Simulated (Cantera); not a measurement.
## Thermodynamics of roasting and sulfation, feed FeS2 + H2S + H2O

Feed: 1 mol FeS2, 2.2 mol H2S, 2.9 mol H2O.

These are equilibrium values from Cantera (NASA tables, ideal gas, pure condensed phases), not measurements of a reactor. Candidate condensed phases: Fe, FeO, Fe(OH)2, Fe(OH)3, FeS, FeSO4, FeS2, Fe2O3, Fe2(SO4)3, Fe3O4, H2O, H2SO4, S; 22 gas species. FeS: taken at fixed stoichiometry. Kinetics and transport are ignored.

Q: Map the stable condensed phases over T = 900, 975, 1050, 1125, 1200, 1275, 1350, 1425, 1500 K and P in Pa = 1000, 3500, 13000, 45000, 160000, 560000, 2000000.

A: 
```
T in K \ P in Pa
            1000    3500   13000   45000  160000  560000 2000000
   1500        A       A       A       A       A       A       A
   1425        A       A       A       A       A       A       A
   1350        A       A       A       A       A       A       A
   1275        A       A       A       A       A       A       A
   1200        A       A       A       A       A       A       A
   1125        A       A       A       A       A       A       A
   1050        A       A       A       A       A       A       A
    975        A       A       A       A       A       B       B
    900        A       A       A       B       B       C       C
```
A: FeS; B: FeS + FeS2; C: FeS2.
